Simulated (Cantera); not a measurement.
## CH₃SiH₃ + C₃H₈ + H₂ (silicon carbide growth)

Input: 1 mol CH₃SiH₃, 0.0059 mol C₃H₈, a varied amount of H₂, at 34.0 mbar.

Equilibrium computed with Cantera from the NASA thermochemical tables; the gas is ideal and each condensed phase is pure. Candidate condensed phases: C, C₆H₆, C₇H₈, C₈H₁₈, Si, SiC; 87 gas species. The feed counts by its element totals alone. Rates play no part.

Stable condensed phases:

```
T in K \ n(H₂) in mol
          3.9  8.4   18   38   81  170  370  790 1700
   2598     A    A    B    B    B    B    B    B    B
   2498     C    C    A    B    B    B    B    B    B
   2398     C    C    D    D    B    B    B    B    B
   2298     D    D    D    D    D    B    B    B    B
   2198     D    D    D    D    D    D    D    B    B
   2098     C    D    D    D    D    D    D    D    B
   1998     C    C    D    D    D    D    D    D    D
   1898     C    C    C    D    D    D    D    D    D
   1798     C    C    C    C    D    D    D    D    D
   1698     C    C    C    C    C    D    D    D    D
   1598     C    C    C    C    C    D    D    D    D
   1498     C    C    C    C    C    D    D    D    D
   1398     C    C    C    C    C    D    D    D    D
   1298     C    C    C    C    D    D    D    D    D
```

A: C; B: gas only; C: C + SiC; D: SiC.
